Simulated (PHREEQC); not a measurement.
Part of a PHREEQC output (ion-association model, phreeqc.dat) (species under 1e-09 mol/kgw left out):

```
Initial solution 1.

-----------------------------Solution composition------------------------------

	Elements           Molality       Moles

	K                 7.602e-01   7.602e-01
	P                 2.500e-01   2.500e-01
	Si                9.500e-04   9.500e-04

----------------------------Description of solution----------------------------

                                       pH  =  12.191      Charge balance
                                       pe  =   4.000
    Specific Conductance (µS/cm,  25°C)  = 45271
                        Density (g/cm³)  =   1.04622
                               Volume (L)  =   1.00749
                        Activity of water  =   0.982
                 Ionic strength (mol/kgw)  =   1.466e+00
                       Mass of water (kg)  =   1.000e+00
                 Total alkalinity (eq/kg)  =   5.102e-01
                       Temperature (°C)  =  25.00
                  Electrical balance (eq)  =  -7.668e-12
 Percent error, 100*(Cat-|An|)/(Cat+|An|)  =  -0.00
                               Iterations  =  10
                                  Total H  = 1.110620e+02
                                  Total O  = 5.653802e+01

----------------------------Distribution of species----------------------------

                                               Log       Log       Log    mole V
   Species          Molality    Activity  Molality  Activity     Gamma  cm³/mol

   OH-             2.800e-02   1.545e-02    -1.553    -1.811    -0.258     -1.40
   H2O             5.551e+01   9.824e-01     1.744    -0.008     0.000     18.07
K             7.602e-01
   K+              7.570e-01   4.395e-01    -0.121    -0.357    -0.236     10.08
   KHPO4-          3.178e-03   2.023e-03    -2.498    -2.694    -0.196     40.89
P             2.500e-01
   PO4-3           2.310e-01   1.654e-03    -0.636    -2.782    -2.145    -14.67
   HPO4-2          1.583e-02   2.360e-03    -1.801    -2.627    -0.827     11.16
   KHPO4-          3.178e-03   2.023e-03    -2.498    -2.694    -0.196     40.89
   H2PO4-          3.843e-08   2.446e-08    -7.415    -7.612    -0.196     35.99
Si            9.500e-04
   H3SiO4-         6.915e-04   3.994e-04    -3.160    -3.399    -0.238     29.09
   H2SiO4-2        2.572e-04   4.223e-05    -3.590    -4.374    -0.785     (0)
   H4SiO4          1.244e-06   1.743e-06    -5.905    -5.759     0.147     52.08

------------------------------Saturation indices-------------------------------

  Phase               SI** log IAP   log K(298 K,   1 atm)

  Chalcedony       -2.19     -5.74   -3.55  SiO2
  H2(g)           -32.43    -35.53   -3.10  H2
  H2O(g)           -1.51     -0.01    1.50  H2O
  O2(g)           -18.44    -21.33   -2.89  O2
  Quartz           -1.76     -5.74   -3.98  SiO2
  SiO2(a)          -3.03     -5.74   -2.71  SiO2

**For a gas, SI = log10(fugacity). Fugacity = pressure * phi / 1 atm.
  For ideal gases, phi = 1.
```

### Question
What share of the Si does its main species hold, and what mean charge does dissolved Si carry?

### Answer
H3SiO4- holds 73 % of the Si; over all its species the charge per Si is -1.27.

No solid was allowed to form. Caution: at this ionic strength the ion-association model is outside its range; a Pitzer model would be the better tool where its parameters exist. Rows of some solids may be left out of the saturation table. The pe isn't typed and stays at its default of 4, so the indices of metals, sulfur and redox gases mean little.
